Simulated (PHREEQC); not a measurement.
PHREEQC input (ion-association model, phreeqc.dat):

```
SOLUTION 1
  temp 92
  units mmol/kgw
  pH 7 charge
  F 28.52
  N(-3) 14
  Na 0.26
  S(6) 0.58
END
```

Output (species under 1e-10 mol/kgw left out):

```
Initial solution 1.

-----------------------------Solution composition------------------------------

	Elements           Molality       Moles

	F                 2.852e-02   2.852e-02
	N(-3)             1.400e-02   1.400e-02
	Na                2.600e-04   2.600e-04
	S(6)              5.800e-04   5.800e-04

----------------------------Description of solution----------------------------

                                       pH  =   3.640      Charge balance
                                       pe  =   4.000
    Specific Conductance (µS/cm,  92°C)  = 5018
                        Density (g/cm³)  =   0.96439
                               Volume (L)  =   1.03783
                        Activity of water  =   0.999
                 Ionic strength (mol/kgw)  =   1.495e-02
                       Mass of water (kg)  =   1.000e+00
                 Total alkalinity (eq/kg)  =  -1.542e-02
                       Temperature (°C)  =  92.00
                  Electrical balance (eq)  =  -3.430e-14
 Percent error, 100*(Cat-|An|)/(Cat+|An|)  =  -0.00
                               Iterations  =   8
                                  Total H  = 1.110839e+02
                                  Total O  = 5.550854e+01

----------------------------Distribution of species----------------------------

                                               Log       Log       Log    mole V
   Species          Molality    Activity  Molality  Activity     Gamma  cm³/mol

   H+              2.587e-04   2.293e-04    -3.587    -3.640    -0.052      0.00
   OH-             2.147e-09   1.858e-09    -8.668    -8.731    -0.063     -5.15
   H2O             5.551e+01   9.993e-01     1.744    -0.000     0.000     18.69
F             2.852e-02
   HF              1.437e-02   1.442e-02    -1.842    -1.841     0.001     14.05
   F-              1.265e-02   1.095e-02    -1.898    -1.961    -0.063     -3.27
   HF2-            7.459e-04   6.475e-04    -3.127    -3.189    -0.061     22.03
   NaF             1.411e-06   1.415e-06    -5.851    -5.849     0.001      8.58
N(-3)         1.400e-02
   NH4+            1.395e-02   1.201e-02    -1.855    -1.921    -0.065     17.67
   NH4SO4-         5.012e-05   4.351e-05    -4.300    -4.361    -0.061     47.96
   NH3             1.369e-06   1.373e-06    -5.864    -5.862     0.001     23.88
Na            2.600e-04
   Na+             2.581e-04   2.247e-04    -3.588    -3.648    -0.060      0.37
   NaF             1.411e-06   1.415e-06    -5.851    -5.849     0.001      8.58
   NaSO4-          5.129e-07   4.481e-07    -6.290    -6.349    -0.059      8.12
S(6)          5.800e-04
   SO4-2           4.874e-04   2.813e-04    -3.312    -3.551    -0.239     14.44
   NH4SO4-         5.012e-05   4.351e-05    -4.300    -4.361    -0.061     47.96
   HSO4-           4.197e-05   3.644e-05    -4.377    -4.438    -0.061     41.16
   NaSO4-          5.129e-07   4.481e-07    -6.290    -6.349    -0.059      8.12

------------------------------Saturation indices-------------------------------

  Phase               SI** log IAP   log K(365 K,   1 atm)

  H2(g)           -15.55    -18.67   -3.11  H2
  H2O(g)           -0.13     -0.00    0.13  H2O
  NH3(g)           -6.56     -5.86    0.70  NH3
  O2(g)           -34.28    -37.39   -3.11  O2

**For a gas, SI = log10(fugacity). Fugacity = pressure * phi / 1 atm.
  For ideal gases, phi = 1.
```

Precipitation was switched off in this run. At this temperature some constants are extrapolated from 25 °C, and those without enthalpy data are left unchanged. Rows of some solids may be left out of the saturation table. The pe isn't typed and stays at its default of 4, so the indices of metals, sulfur and redox gases mean little. The printed conductance leaves out ions that have no diffusion coefficient in the database. Solids whose constants lack an enthalpy keep their 25 °C log K in the table.
